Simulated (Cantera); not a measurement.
An adiabatic, constant-volume homogeneous reactor starts with 11.7 % C2H4, 18.5 % O2, 69.7 % N2, equivalence ratio 1.9, at 1450 K and 1350 Torr.

Detailed kinetics in Cantera: GRI-Mech 3.0 (53 species, 325 reactions). GRI-Mech 3.0 was tuned for natural gas; its chemistry of ethylene as a main component is partial and can be far from experiment. Above 3000 K some thermodynamic fits are extrapolated.

Predict: time of steepest temperature rise; temperature at 1.00 s; equilibrium temperature; x(O2) at 1.00 s; x(HCO) at 1.00 s; x(NO) at 1.00 s; x(H2O) at 1.00 s; x(O) at 1.00 s.


| Quantity | Value |
|---|---|
| time of steepest temperature rise | 21.9 µs |
| temperature at 1.00 s | 3059 K |
| equilibrium temperature | 3059 K |
| x(O2) at 1.00 s | 0.000471 (gas-phase equilibrium 0.000471) |
| x(HCO) at 1.00 s | 1.61e-6 (gas-phase equilibrium 1.61e-6) |
| x(NO) at 1.00 s | 0.00209 (gas-phase equilibrium 0.00209) |
| x(H2O) at 1.00 s | 0.0818 (gas-phase equilibrium 0.0818) |
| x(O) at 1.00 s | 0.00142 (gas-phase equilibrium 0.00142) |
